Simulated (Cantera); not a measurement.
An isothermal, constant-pressure homogeneous reactor starts with 43.1 % CH4, 43.1 % CO2, 12.9 % H2, 0.819 % N2, at 2100 K and 1.68 atm.

Cantera simulation using GRI-Mech 3.0 (53 species, 325 reactions); the numbers are that mechanism's predictions, not measurements.

x: mole fraction; the columns are a selection and need not sum to one.

```tsv
t (s)	x CH4	x CO2	x H2	x H	x HO2
0.000300	0.0302	0.106	0.332	0.00130	1.03e-10
0.00111	0.0125	0.0357	0.342	0.00148	7.12e-11
0.00413	___	___	___	0.00159	1.85e-11
0.0153	0.00424	0.00842	0.482	0.00168	2.90e-12
0.0569	0.00158	0.00279	0.514	0.00173	<1e-12
0.211	___	___	0.526	0.00175	<1e-12
0.783	0.000185	0.000225	0.530	0.00175	<1e-12
2.91	7.82e-5	6.40e-5	0.531	0.00175	<1e-12
10.8	4.36e-5	2.58e-5	0.531	0.00175	<1e-12
40.0	3.86e-5	2.23e-5	0.531	0.00175	<1e-12
```

**Question.** Complete the blanks.

**Answer.** 
- 0.00413, x CH4: 0.00855
- 0.00413, x CO2: 0.0201
- 0.00413, x H2: 0.418
- 0.211, x CH4: 0.000521
- 0.211, x CO2: 0.000815
